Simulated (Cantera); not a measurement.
Cantera with NASA thermochemical tables; ideal gases at 1 bar, condensed phases pure. Values are per mole of reaction as written; species without (g) are pure solids or liquids, kept so even where they would boil at 1 bar.

### Question
Between 2298 and 2548 K, where is each reaction favourable under standard conditions?
- 2 B₂O₂(g) + N₂(g) ⇌ 4 B + 2 NO₂(g)
- 2 O(g) + BN ⇌ NO₂(g) + B
- 2 N₂O(g) + B₂O₂(g) ⇌ 2 B + 4 NO(g)

### Answer
- 2 B₂O₂(g) + N₂(g) ⇌ 4 B + 2 NO₂(g): ΔG° is 1367 kJ at 2298 K and 1388 kJ at 2548 K; it stays positive (K < 1). ΔH° is 1227 kJ and ΔS° -63 J/K at 2548 K.
- 2 O(g) + BN ⇌ NO₂(g) + B: ΔG° is 23 kJ at 2298 K and 46 kJ at 2548 K; it stays positive (K < 1). ΔH° is -177 kJ and ΔS° -88 J/K at 2548 K.
- 2 N₂O(g) + B₂O₂(g) ⇌ 2 B + 4 NO(g): ΔG° is 261 kJ at 2298 K and 210 kJ at 2548 K; it stays positive (K < 1). ΔH° is 757 kJ and ΔS° 215 J/K at 2548 K.
